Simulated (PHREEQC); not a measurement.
1.2 mol of Quartz (SiO2) reacts with 1 kg of water at 80 °C by the database's rate law, with 14 m² per mol, salt factor 1. Oxygen is held at 0.21 atm. CO2 is held at log p = -3.4 (atm). Nothing may precipitate in this run.

Equilibrium calculation in PHREEQC: ion-association model, phreeqc.dat.

| time (s) | pH | dissolved Si (mol/kgw) | SI of Quartz |
|---|---|---|---|
| 5000 | 5.80 | 4.87e-7 | -3.02 |
| 7920 | 5.80 | 7.71e-7 | -2.82 |
| 12600 | 5.80 | 1.23e-6 | -2.62 |
| 19900 | 5.80 | ? | -2.42 |
| 31500 | 5.80 | ? | -2.22 |
| 50000 | 5.80 | 4.85e-6 | -2.02 |
| 79200 | 5.80 | 7.65e-6 | -1.82 |
| 126000 | 5.79 | ? | -1.62 |
| 199000 | 5.79 | 1.90e-5 | -1.42 |
| 315000 | 5.79 | ? | -1.23 |
| 500000 | 5.79 | ? | -1.04 |
| 792000 | 5.79 | 7.15e-5 | -0.85 |
| 1260000 | 5.79 | 0.000109 | -0.67 |
| 1990000 | 5.79 | ? | -0.50 |
| 3150000 | 5.78 | ? | -0.34 |
| 5000000 | 5.78 | 0.000313 | -0.21 |

Fill in the missing entries.


- 19900, dissolved Si (mol/kgw): 1.93e-6
- 31500, dissolved Si (mol/kgw): 3.06e-6
- 126000, dissolved Si (mol/kgw): 1.21e-5
- 315000, dissolved Si (mol/kgw): 2.98e-5
- 500000, dissolved Si (mol/kgw): 4.64e-5
- 1990000, dissolved Si (mol/kgw): 0.000161
- 3150000, dissolved Si (mol/kgw): 0.000230

Species that the database lacks are ignored. Constants without temperature data keep their 25 °C values here.
